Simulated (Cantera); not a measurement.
Adiabatic ignition

An adiabatic, constant-pressure homogeneous reactor starts with C3H8 : O2 : N2 : H2O = 1 : 2.63 : 9.89 : 0.038 (molar parts), at 1225 K and 19.0 bar.

Cantera simulation using GRI-Mech 3.0 (53 species, 325 reactions); the numbers are that mechanism's predictions, not measurements. GRI-Mech 3.0 was tuned for natural gas; its chemistry of propane as a main component is partial and can be far from experiment. The pressure lies above the range GRI-Mech 3.0 was tuned for (to about 10 atm).

| t (s) | T (K) | x C3H8 | x O2 | x H | x H2O | x CH2CO | x H2O2 |
|---|---|---|---|---|---|---|---|
| 2.00e-6 | 1225 | 0.0738 | 0.194 | 9.75e-10 | 0.00280 | 2.62e-12 | 1.37e-7 |
| 7.87e-6 | 1225 | 0.0737 | 0.194 | 4.00e-9 | 0.00281 | 4.05e-10 | 1.74e-6 |
| 3.10e-5 | 1225 | 0.0735 | 0.194 | 1.06e-8 | 0.00287 | 5.98e-8 | 6.65e-6 |
| 0.000122 | 1225 | 0.0725 | 0.193 | 1.45e-8 | 0.00321 | 1.94e-6 | 9.45e-6 |
| 0.000479 | 1230 | 0.0656 | 0.189 | 6.53e-8 | 0.00620 | 6.90e-5 | 3.07e-5 |
| 0.00189 | 2448 | <1e-12 | 9.09e-7 | 0.00163 | 0.112 | 9.64e-12 | 2.93e-9 |
| 0.00742 | 2448 | <1e-12 | 9.13e-7 | 0.00163 | 0.112 | 9.38e-12 | 2.94e-9 |
| 0.0292 | 2448 | <1e-12 | 9.13e-7 | 0.00163 | 0.112 | 9.37e-12 | 2.94e-9 |
| 0.115 | 2448 | <1e-12 | 9.13e-7 | 0.00163 | 0.112 | 9.37e-12 | 2.94e-9 |
| 0.452 | 2448 | <1e-12 | 9.13e-7 | 0.00163 | 0.112 | 9.37e-12 | 2.94e-9 |
| 1.78 | 2448 | <1e-12 | 9.13e-7 | 0.00163 | 0.112 | 9.37e-12 | 2.94e-9 |
| 7.00 | 2448 | <1e-12 | 9.13e-7 | 0.00163 | 0.112 | 9.37e-12 | 2.94e-9 |
x: mole fraction; the columns are a selection and need not sum to one.

```
Item                                                                 Value
---------------------------------  ---------------------------------------
time of steepest temperature rise                                 0.732 ms
temperature at 7.00 s                                               2448 K
equilibrium temperature                                             2448 K
x(C3H8) at 7.00 s                    <1e-12 (gas-phase equilibrium <1e-12)
x(O2) at 7.00 s                    9.13e-7 (gas-phase equilibrium 9.13e-7)
x(H) at 7.00 s                     0.00163 (gas-phase equilibrium 0.00163)
```
